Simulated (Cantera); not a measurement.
A Cantera script and its output.

```python
import numpy as np
import cantera as ct

gas = ct.Solution("gri30.yaml")
gas.TPX = 1323, 87000, {'C2H4': 1, 'O2': 3.7, 'N2': 31.5}
reactor = ct.IdealGasReactor(gas, energy="on", clone=False)
net = ct.ReactorNet([reactor])
net.rtol, net.atol = 1e-08, 1e-16
show = ['C2H4', 'O2', 'C2H6', 'CO2', 'HCO', 'CH2', 'NO2']
times = np.geomspace(1e-06, 0.1, 11)

steps = ct.SolutionArray(gas, extra=["t"])
rows = []
print(f"{'t/s':>10s}{'T/K':>9s}{'P/Pa':>11s}" + "".join(f"{s:>11s}" for s in show))
for t in times:
    while net.time < t:
        t_next = net.step()
        steps.append(gas.state, t=t_next)
    rows.append([np.interp(t, steps.t, y) for y in (steps.T, steps.P, *steps(*show).X.T)])
    print(f"{t:10.3e}{rows[-1][0]:9.1f}{rows[-1][1]:11.4g}" + "".join(f"{x:11.3e}" for x in rows[-1][2:]))
rate = np.gradient(steps.T, steps.t)
print("integrator steps:", len(steps.t))
if steps.T.max() > steps.T[0] + 200:
    print(f"time of steepest temperature rise: {steps.t[rate.argmax()]:.4e} s")
gas.TPX = 1323, 87000, {'C2H4': 1, 'O2': 3.7, 'N2': 31.5}
gas.equilibrate("UV")
print(f"equilibrium (UV): T = {gas.T:.1f} K  " + "  ".join(f"{s} {gas[s].X[0]:.3e}" for s in show))
```

It prints:

```
       t/s      T/K       P/Pa       C2H4         O2       C2H6        CO2        HCO        CH2        NO2
 1.000e-06   1323.0    8.7e+04  2.762e-02  1.022e-01  4.052e-23  5.544e-19  2.806e-13  7.217e-19  1.007e-30
 3.162e-06   1323.0    8.7e+04  2.762e-02  1.022e-01  5.065e-21  2.495e-17  7.863e-13  9.104e-18  4.926e-29
 1.000e-05   1323.0    8.7e+04  2.762e-02  1.022e-01  8.957e-19  9.351e-16  3.512e-12  1.144e-16  2.444e-27
 3.162e-05   1323.0    8.7e+04  2.762e-02  1.022e-01  1.333e-15  7.501e-14  6.225e-11  4.129e-15  6.956e-25
 1.000e-04   1323.2  8.701e+04  2.758e-02  1.022e-01  2.203e-08  2.216e-08  2.432e-07  1.188e-09  3.022e-17
 3.162e-04   2202.7  1.479e+05  1.032e-25  2.692e-02  1.001e-31  3.499e-02  2.151e-08  1.432e-16  1.771e-08
 1.000e-03   2409.0  1.598e+05  2.897e-27  2.260e-02  6.077e-34  4.530e-02  2.082e-09  2.778e-17  1.469e-07
 3.162e-03   2444.5  1.618e+05  1.070e-27  2.123e-02  1.647e-34  4.778e-02  9.839e-10  1.481e-17  4.509e-07
 1.000e-02   2440.5  1.615e+05  1.058e-27  2.034e-02  1.652e-34  4.782e-02  9.624e-10  1.422e-17  1.133e-06
 3.162e-02   2434.5  1.611e+05  1.052e-27  1.914e-02  1.683e-34  4.784e-02  9.421e-10  1.349e-17  2.029e-06
 1.000e-01   2432.5  1.609e+05  1.051e-27  1.875e-02  1.694e-34  4.784e-02  9.359e-10  1.325e-17  2.305e-06
integrator steps: 1715
time of steepest temperature rise: 1.5962e-04 s
equilibrium (UV): T = 2432.5 K  C2H4 1.229e-27  O2 1.875e-02  C2H6 2.854e-34  CO2 4.784e-02  HCO 9.358e-10  CH2 1.694e-17  NO2 2.308e-06
```

Cantera simulation using GRI-Mech 3.0 (53 species, 325 reactions); the numbers are that mechanism's predictions, not measurements. GRI-Mech 3.0 was tuned for natural gas; its chemistry of ethylene as a main component is partial and can be far from experiment.
